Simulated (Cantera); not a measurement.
Input: 1 mol Al₂O₃, 0.18 mol MgCl₂, 0.22 mol O₂, a varied amount of MgO, at 1950 K and 2.80 bar.

Cantera equilibrium calculation (NASA polynomials, part measured and part estimated; ideal gas, pure solids and liquids). Candidate condensed phases: Al, AlCl₃, Al₂O₃, Mg, MgAl₂O₄, MgCl₂, MgO; 22 gas species. Mutual solubility and eutectic melting of coexisting phases are not modelled. Condensed phases not in the tables: alloys, solid solutions and most ternary compounds. The numbers say what is thermodynamically allowed, not how fast it happens.

log p: log10 of the partial pressure in bar; n: condensed amount in mol.

```json
[
 {"n(MgO) (mol)": "0.23", "log p O₂": "0.06", "log p MgCl₂": "-0.51", "log p Cl₂": "-0.11", "log p Cl": "-0.27", "log p AlCl₃": "-1.68", "log p ClO": "-2.05", "log p O": "-3.31", "n Al₂O₃(s)": "0.629", "n MgAl₂O₄(s)": "0.370", "n MgO(s)": "0"},
 {"n(MgO) (mol)": "0.34", "log p O₂": "0.06", "log p MgCl₂": "-0.51", "log p Cl₂": "-0.11", "log p Cl": "-0.27", "log p AlCl₃": "-1.68", "log p ClO": "-2.05", "log p O": "-3.31", "n Al₂O₃(s)": "0.519", "n MgAl₂O₄(s)": "0.480", "n MgO(s)": "0"},
 {"n(MgO) (mol)": "0.44", "log p O₂": "0.06", "log p MgCl₂": "-0.51", "log p Cl₂": "-0.11", "log p Cl": "-0.27", "log p AlCl₃": "-1.68", "log p ClO": "-2.05", "log p O": "-3.31", "n Al₂O₃(s)": "0.419", "n MgAl₂O₄(s)": "0.580", "n MgO(s)": "0"},
 {"n(MgO) (mol)": "0.55", "log p O₂": "0.06", "log p MgCl₂": "-0.51", "log p Cl₂": "-0.11", "log p Cl": "-0.27", "log p AlCl₃": "-1.68", "log p ClO": "-2.05", "log p O": "-3.31", "n Al₂O₃(s)": "0.309", "n MgAl₂O₄(s)": "0.690", "n MgO(s)": "0"},
 {"n(MgO) (mol)": "0.66", "log p O₂": "0.06", "log p MgCl₂": "-0.51", "log p Cl₂": "-0.11", "log p Cl": "-0.27", "log p AlCl₃": "-1.68", "log p ClO": "-2.05", "log p O": "-3.31", "n Al₂O₃(s)": "0.199", "n MgAl₂O₄(s)": "0.800", "n MgO(s)": "0"},
 {"n(MgO) (mol)": "0.76", "log p O₂": "0.06", "log p MgCl₂": "-0.51", "log p Cl₂": "-0.11", "log p Cl": "-0.27", "log p AlCl₃": "-1.68", "log p ClO": "-2.05", "log p O": "-3.31", "n Al₂O₃(s)": "0.0989", "n MgAl₂O₄(s)": "0.900", "n MgO(s)": "0"},
 {"n(MgO) (mol)": "0.87", "log p O₂": "0.07", "log p MgCl₂": "(withheld)", "log p Cl₂": "(withheld)", "log p Cl": "-0.30", "log p AlCl₃": "(withheld)", "log p ClO": "-2.06", "log p O": "-3.31", "n Al₂O₃(s)": "0", "n MgAl₂O₄(s)": "0.999", "n MgO(s)": "0"},
 {"n(MgO) (mol)": "0.98", "log p O₂": "0.15", "log p MgCl₂": "-0.01", "log p Cl₂": "-0.77", "log p Cl": "-0.60", "log p AlCl₃": "-3.33", "log p ClO": "-2.34", "log p O": "-3.27", "n Al₂O₃(s)": "0", "n MgAl₂O₄(s)": "1.000", "n MgO(s)": "0.0220"},
 {"n(MgO) (mol)": "1.1", "log p O₂": "0.15", "log p MgCl₂": "-0.01", "log p Cl₂": "-0.77", "log p Cl": "-0.60", "log p AlCl₃": "-3.33", "log p ClO": "-2.34", "log p O": "-3.27", "n Al₂O₃(s)": "0", "n MgAl₂O₄(s)": "1.000", "n MgO(s)": "0.142"},
 {"n(MgO) (mol)": "1.2", "log p O₂": "0.15", "log p MgCl₂": "-0.01", "log p Cl₂": "-0.77", "log p Cl": "-0.60", "log p AlCl₃": "-3.33", "log p ClO": "-2.34", "log p O": "-3.27", "n Al₂O₃(s)": "0", "n MgAl₂O₄(s)": "1.000", "n MgO(s)": "(withheld)"},
 {"n(MgO) (mol)": "1.3", "log p O₂": "0.15", "log p MgCl₂": "-0.01", "log p Cl₂": "-0.77", "log p Cl": "-0.60", "log p AlCl₃": "-3.33", "log p ClO": "-2.34", "log p O": "-3.27", "n Al₂O₃(s)": "0", "n MgAl₂O₄(s)": "1.000", "n MgO(s)": "0.342"}
]
```

Problem. What belongs in the gaps?

Solution. 
- 1.2, n MgO(s): 0.242
- 0.87, log p MgCl₂: -0.41
- 0.87, log p Cl₂: -0.16
- 0.87, log p AlCl₃: -1.82
